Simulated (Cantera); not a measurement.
A perfectly stirred reactor is fed with 0.423 % C₂H₄, 1.28 % O₂, 98.3 % N₂, equivalence ratio 0.99, at 3750 Torr; it is held at 925 K, and followed from long to short residence time.

Model: GRI-Mech 3.0 (53 species, 325 reactions), integrated in Cantera. GRI-Mech 3.0 was tuned for natural gas; its chemistry of ethylene as a main component is partial and can be far from experiment.

### Question
Predict: x(C₂H₄) at τ = 28.0 s; x(O₂) at τ = 28.0 s; x(CO) at τ = 28.0 s; x(CH₄) at τ = 28.0 s; x(C₂H₄) at τ = 0.120 s; x(O₂) at τ = 0.120 s; x(CO) at τ = 0.120 s; x(CH₄) at τ = 0.120 s.

### Answer
| Quantity | Value |
|---|---|
| x(C₂H₄) at τ = 28.0 s | 9.60e-5 |
| x(O₂) at τ = 28.0 s | 0.000945 |
| x(CO) at τ = 28.0 s | 0.000981 |
| x(CH₄) at τ = 28.0 s | 3.21e-6 |
| x(C₂H₄) at τ = 0.120 s | 0.00172 |
| x(O₂) at τ = 0.120 s | 0.00751 |
| x(CO) at τ = 0.120 s | 0.00352 |
| x(CH₄) at τ = 0.120 s | 1.52e-5 |
